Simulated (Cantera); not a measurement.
Standard-state values (1 bar) from the NASA 1993 polynomials, evaluated with Cantera. Values are per mole of reaction as written; species without (g) are pure solids or liquids, kept so even where they would boil at 1 bar.

Task: Between 300 and 525 K, where is each reaction favourable under standard conditions?
- 3 NiS2 + Ni3S2 = 2 Ni3S4

Result: 
- 3 NiS2 + Ni3S2 = 2 Ni3S4: ΔG° is 1 kJ at 300 K and -5 kJ at 525 K; it changes sign between 350 and 375 K. ΔH° is 12 kJ and ΔS° 31 J/K at 525 K.
